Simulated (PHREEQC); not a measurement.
Solution (15 °C): 1.6 mol NaCl and 0.58 mol MgCl2 per kg of water. Closed to the air; pH follows from the charge balance.

The numbers come from PHREEQC with the Pitzer model, pitzer.dat.

### Question
Give the saturation index SI = log(IAP/K) of Halite (NaCl), Bischofite (MgCl2:6H2O), before anything precipitates. Which could form?

### Answer
Halite -1.16; Bischofite -4.90. All of them are undersaturated.

A positive SI says that a solid can form, not how fast.
